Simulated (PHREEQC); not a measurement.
PHREEQC input (Pitzer model, pitzer.dat):

```
SOLUTION 1
  temp 25
  units mmol/kgw
  pH 7 charge
  Cl 2.53
  Ba 1.1
  C(4) 0.048
  Na 0.33
SOLUTION 2
  temp 25
  units mmol/kgw
  pH 7 charge
  S(6) 6.8
  Mn 3
END
SELECTED_OUTPUT 1
  -reset false
  -pH true
  -pe true
  -ionic_strength true
  -water true
  -totals Ba C Cl Mn Na S
  -molalities H+ Na+ Ba+2 Mn+2 Cl- CO3-2 SO4-2 OH- HCO3- CO2
    HSO4-
  -equilibrium_phases Barite Burkeite Halite Mirabilite Nahcolite Natron Thenardite Trona
PRINT
  -reset false
MIX 1
  1 1
  2 0
EQUILIBRIUM_PHASES 1
  Barite 0 0
  Burkeite 0 0
  Halite 0 0
  Mirabilite 0 0
  Nahcolite 0 0
  Natron 0 0
  Thenardite 0 0
  Trona 0 0
END
# ... the last block is repeated for the other 10 points of share of solution B
```

Selected output (columns that matter, 11 of 11 rows; share of solution B added in front):

```
share of solution B	pH	mu	Ba	C	Cl	Mn	Na	S	m_H+	m_Na+	m_Ba+2	m_Mn+2	m_Cl-	Barite
0	5.3531	0.0036347	0.0011	4.8e-05	0.00253	0	0.00033	0	4.7444e-06	0.00033	0.0011	0	0.00253	0
0.1	3.1448	0.0028902	0.0003108	4.32e-05	0.002277	0.0003	0.000297	8.0401e-07	0.00075999	0.000297	0.0003108	0.0003	0.002277	0.0006792
0.2	2.861	0.0039767	5.9372e-07	3.84e-05	0.002024	0.0006	0.000264	0.00048059	0.0014752	0.000264	5.9372e-07	0.0006	0.002024	0.00087941
0.3	2.7095	0.0061734	2.6503e-07	3.36e-05	0.001771	0.0009	0.000231	0.0012703	0.0021257	0.000231	2.6503e-07	0.0009	0.001771	0.00076973
0.4	2.6044	0.0083037	1.8655e-07	2.88e-05	0.001518	0.0012	0.000198	0.0020602	0.0027425	0.000198	1.8655e-07	0.0012	0.001518	0.00065981
0.5	2.5242	0.010382	1.5081e-07	2.4e-05	0.001265	0.0015	0.000165	0.0028502	0.0033334	0.000165	1.5081e-07	0.0015	0.001265	0.00054985
0.6	2.4595	0.012419	1.302e-07	1.92e-05	0.001012	0.0018	0.000132	0.0036401	0.0039034	0.000132	1.302e-07	0.0018	0.001012	0.00043987
0.7	2.4054	0.014421	1.1671e-07	1.44e-05	0.000759	0.0021	9.9e-05	0.0044301	0.004456	9.9e-05	1.1671e-07	0.0021	0.000759	0.00032988
0.8	2.3589	0.016394	1.0717e-07	9.6e-06	0.000506	0.0024	6.6e-05	0.0052201	0.0049938	6.6e-05	1.0717e-07	0.0024	0.000506	0.00021989
0.9	2.3182	0.018341	1.0005e-07	4.8e-06	0.000253	0.0027	3.3e-05	0.0060101	0.0055187	3.3e-05	1.0005e-07	0.0027	0.000253	0.0001099
1	2.2821	0.020265	0	0	0	0.003	0	0.0068	0.0060324	0	0	0.003	0	0
```
